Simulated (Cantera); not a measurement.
Standard-state values (1 bar) from the NASA 1993 polynomials, evaluated with Cantera. Values are per mole of reaction as written; species without (g) are pure solids or liquids, kept so even where they would boil at 1 bar. VN, VO: taken at fixed stoichiometry.

### Question
Between 300 and 1548 K, where is each reaction favourable under standard conditions?
- 2 VN + O3(g) ⇌ N2O(g) + 2 VO
- NO2(g) + 2 VO ⇌ N(g) + 2 VO2(g)
- 4 NO2(g) + 2 V ⇌ V2O4 + 4 NO(g)

### Answer
- 2 VN + O3(g) ⇌ N2O(g) + 2 VO: ΔG° is -485 kJ at 300 K and -480 kJ at 1548 K; it stays negative (K > 1). ΔH° is -473 kJ and ΔS° 5 J/K at 1548 K.
- NO2(g) + 2 VO ⇌ N(g) + 2 VO2(g): ΔG° is 727 kJ at 300 K and 309 kJ at 1548 K; it stays positive (K < 1). ΔH° is 788 kJ and ΔS° 309 J/K at 1548 K.
- 4 NO2(g) + 2 V ⇌ V2O4 + 4 NO(g): ΔG° is -1177 kJ at 300 K and -1163 kJ at 1548 K; it stays negative (K > 1). ΔH° is -1155 kJ and ΔS° 5 J/K at 1548 K.
